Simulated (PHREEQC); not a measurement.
Part of a PHREEQC output (ion-association model, wateq4f.dat) (species under 1e-09 mol/kgw left out):

```
Initial solution 1.

-----------------------------Solution composition------------------------------

	Elements           Molality       Moles

	C(4)              9.100e-03   9.100e-03
	Cl                2.100e-01   2.100e-01
	Na                2.302e-01   2.302e-01
	S(6)              2.000e-03   2.000e-03

----------------------------Description of solution----------------------------

                                       pH  =  10.221      Charge balance
                                       pe  =   4.000
                        Activity of water  =   0.992
                 Ionic strength (mol/kgw)  =   2.312e-01
                       Mass of water (kg)  =   1.000e+00
                 Total alkalinity (eq/kg)  =   1.620e-02
                       Total CO2 (mol/kg)  =   9.100e-03
                       Temperature (°C)  =  20.00
                  Electrical balance (eq)  =   4.218e-11
 Percent error, 100*(Cat-|An|)/(Cat+|An|)  =   0.00
                               Iterations  =   7
                                  Total H  = 1.110148e+02
                                  Total O  = 5.554168e+01

----------------------------Distribution of species----------------------------

                                               Log       Log       Log    mole V
   Species          Molality    Activity  Molality  Activity     Gamma  cm³/mol

   OH-             1.609e-04   1.121e-04    -3.794    -3.950    -0.157     (0)
   H2O             5.551e+01   9.924e-01     1.744    -0.003     0.000     18.05
C(4)          9.100e-03
   CO3-2           3.521e-03   1.050e-03    -2.453    -2.979    -0.526     (0)
   NaCO3-          3.418e-03   2.526e-03    -2.466    -2.598    -0.131     (0)
   HCO3-           2.027e-03   1.498e-03    -2.693    -2.825    -0.131     (0)
   NaHCO3          1.333e-04   1.406e-04    -3.875    -3.852     0.023     (0)
   CO2             2.072e-07   2.185e-07    -6.684    -6.661     0.023     (0)
Cl            2.100e-01
   Cl-             2.100e-01   1.475e-01    -0.678    -0.831    -0.153     (0)
Na            2.302e-01
   Na+             2.262e-01   1.670e-01    -0.646    -0.777    -0.132     (0)
   NaCO3-          3.418e-03   2.526e-03    -2.466    -2.598    -0.131     (0)
   NaSO4-          4.694e-04   3.468e-04    -3.328    -3.460    -0.131     (0)
   NaHCO3          1.333e-04   1.406e-04    -3.875    -3.852     0.023     (0)
S(6)          2.000e-03
   SO4-2           1.531e-03   4.281e-04    -2.815    -3.368    -0.553     (0)
   NaSO4-          4.694e-04   3.468e-04    -3.328    -3.460    -0.131     (0)

------------------------------Saturation indices-------------------------------

  Phase               SI** log IAP   log K(293 K,   1 atm)

  CO2(g)           -5.25     -6.66   -1.41  CO2
  H2(g)           -28.44    -31.57   -3.13  H2
  H2O(g)           -1.64     -0.00    1.64  H2O
  Halite           -3.18     -1.61    1.57  NaCl
  Mirabilite       -3.61     -4.96   -1.35  Na2SO4:10H2O
  Nahcolite        -3.01     -3.60   -0.59  NaHCO3
  Natron           -3.06     -4.57   -1.51  Na2CO3:10H2O
  O2(g)           -28.03    -30.89   -2.85  O2
  Thenardite       -4.75     -4.92   -0.17  Na2SO4
  Thermonatrite    -4.70     -4.54    0.16  Na2CO3:H2O
  Trona            -7.57     -8.14   -0.57  NaHCO3:Na2CO3:2H2O

**For a gas, SI = log10(fugacity). Fugacity = pressure * phi / 1 atm.
  For ideal gases, phi = 1.
```

**Question.** What share of the S does its main species hold, and what mean charge does dissolved S carry?

**Answer.** SO4-2 holds 77 % of the S; over all its species the charge per S is -1.77.

No solid was allowed to form. Species that the database lacks are ignored. Rows of some solids may be left out of the saturation table. The pe isn't typed and stays at its default of 4, so the indices of metals, sulfur and redox gases mean little.
